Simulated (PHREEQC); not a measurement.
Part of a PHREEQC output (ion-association model, phreeqc.dat) (species under 1e-09 mol/kgw left out):

```
Initial solution 1.

-----------------------------Solution composition------------------------------

	Elements           Molality       Moles

	F                 3.710e-02   3.710e-02
	N(-3)             6.100e-03   6.100e-03

----------------------------Description of solution----------------------------

                                       pH  =   2.598      Charge balance
                                       pe  =   4.000
    Specific Conductance (µS/cm,  25°C)  = 1735
                        Density (g/cm³)  =   0.99743
                               Volume (L)  =   1.00343
                        Activity of water  =   0.999
                 Ionic strength (mol/kgw)  =   8.853e-03
                       Mass of water (kg)  =   1.000e+00
                 Total alkalinity (eq/kg)  =  -3.100e-02
                       Temperature (°C)  =  25.00
                  Electrical balance (eq)  =  -6.788e-19
 Percent error, 100*(Cat-|An|)/(Cat+|An|)  =  -0.00
                               Iterations  =   8
                                  Total H  = 1.110678e+02
                                  Total O  = 5.550622e+01

----------------------------Distribution of species----------------------------

                                               Log       Log       Log    mole V
   Species          Molality    Activity  Molality  Activity     Gamma  cm³/mol

   H+              2.753e-03   2.525e-03    -2.560    -2.598    -0.038      0.00
   H2O             5.551e+01   9.992e-01     1.744    -0.000     0.000     18.07
F             3.710e-02
   HF              2.740e-02   2.746e-02    -1.562    -1.561     0.001     12.50
   F-              8.011e-03   7.251e-03    -2.096    -2.140    -0.043     -1.26
   HF2-            8.425e-04   7.639e-04    -3.074    -3.117    -0.043     22.12
N(-3)         6.100e-03
   NH4+            6.100e-03   5.505e-03    -2.215    -2.259    -0.045     18.02
   NH3             1.240e-09   1.242e-09    -8.907    -8.906     0.001     24.42

------------------------------Saturation indices-------------------------------

  Phase               SI** log IAP   log K(298 K,   1 atm)

  H2(g)           -13.24    -16.35   -3.10  H2
  H2O(g)           -1.50     -0.00    1.50  H2O
  NH3(g)          -10.70     -8.91    1.80  NH3
  O2(g)           -56.80    -59.69   -2.89  O2

**For a gas, SI = log10(fugacity). Fugacity = pressure * phi / 1 atm.
  For ideal gases, phi = 1.
```

**Question.** What share of the F does its main species hold, and what mean charge does dissolved F carry?

**Answer.** HF holds 74 % of the F; over all its species the charge per F is -0.24.

No solid was allowed to form. Species that the database lacks are ignored. Rows of some solids may be left out of the saturation table. The pe isn't typed and stays at its default of 4, so the indices of metals, sulfur and redox gases mean little. The printed conductance leaves out ions that have no diffusion coefficient in the database.
